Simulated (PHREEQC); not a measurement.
PHREEQC input (ion-association model, phreeqc.dat):

```
SOLUTION 1
  temp 25
  units mol/kgw
  pH 7 charge
  Cl 0.0097
  S(6) 0.00034
  Mn(2) 0.00034
END
```

Output (species under 1e-12 mol/kgw left out):

```
Initial solution 1.

-----------------------------Solution composition------------------------------

	Elements           Molality       Moles

	Cl                9.700e-03   9.700e-03
	Mn(2)             3.400e-04   3.400e-04
	S(6)              3.400e-04   3.400e-04

----------------------------Description of solution----------------------------

                                       pH  =   2.060      Charge balance
                                       pe  =   4.000
    Specific Conductance (µS/cm,  25°C)  = 3861
                        Density (g/cm³)  =   0.99727
                               Volume (L)  =   1.00314
                        Activity of water  =   1.000
                 Ionic strength (mol/kgw)  =   1.077e-02
                       Mass of water (kg)  =   1.000e+00
                 Total alkalinity (eq/kg)  =  -9.700e-03
                       Temperature (°C)  =  25.00
                  Electrical balance (eq)  =   3.209e-17
 Percent error, 100*(Cat-|An|)/(Cat+|An|)  =   0.00
                               Iterations  =  10
                                  Total H  = 1.110221e+02
                                  Total O  = 5.550758e+01

----------------------------Distribution of species----------------------------

                                               Log       Log       Log    mole V
   Species          Molality    Activity  Molality  Activity     Gamma  cm³/mol

   H+              9.572e-03   8.720e-03    -2.019    -2.060    -0.040      0.00
   OH-             1.294e-12   1.160e-12   -11.888   -11.935    -0.047     -4.03
   H2O             5.551e+01   9.997e-01     1.744    -0.000     0.000     18.07
Cl            9.700e-03
   Cl-             9.691e-03   8.699e-03    -2.014    -2.061    -0.047     18.14
   MnCl+           8.558e-06   7.712e-06    -5.068    -5.113    -0.045     -3.04
   MnCl2           2.921e-08   2.929e-08    -7.534    -7.533     0.001     85.89
   MnCl3-          7.787e-11   7.017e-11   -10.109   -10.154    -0.045     43.44
Mn(2)         3.400e-04
   Mn+2            3.262e-04   2.176e-04    -3.487    -3.662    -0.176    -19.80
   MnCl+           8.558e-06   7.712e-06    -5.068    -5.113    -0.045     -3.04
   MnSO4           5.251e-06   5.264e-06    -5.280    -5.279     0.001     22.54
   MnCl2           2.921e-08   2.929e-08    -7.534    -7.533     0.001     85.89
   MnCl3-          7.787e-11   7.017e-11   -10.109   -10.154    -0.045     43.44
S(6)          3.400e-04
   SO4-2           2.065e-04   1.360e-04    -3.685    -3.866    -0.181     14.78
   HSO4-           1.283e-04   1.153e-04    -3.892    -3.938    -0.046     40.34
   MnSO4           5.251e-06   5.264e-06    -5.280    -5.279     0.001     22.54

------------------------------Saturation indices-------------------------------

  Phase               SI** log IAP   log K(298 K,   1 atm)

  H2(g)           -12.17    -15.27   -3.10  H2
  H2O(g)           -1.50     -0.00    1.50  H2O
  Hausmannite     -47.54     13.49   61.03  Mn3O4
  Manganite       -18.82      6.52   25.34  MnOOH
  O2(g)           -58.95    -61.84   -2.89  O2
  Pyrochroite     -14.74      0.46   15.20  Mn(OH)2
  Pyrolusite      -28.80     12.58   41.38  MnO2:H2O

**For a gas, SI = log10(fugacity). Fugacity = pressure * phi / 1 atm.
  For ideal gases, phi = 1.
```

Precipitation was switched off in this run. Rows of some solids may be left out of the saturation table. The pe isn't typed and stays at its default of 4, so the indices of metals, sulfur and redox gases mean little.
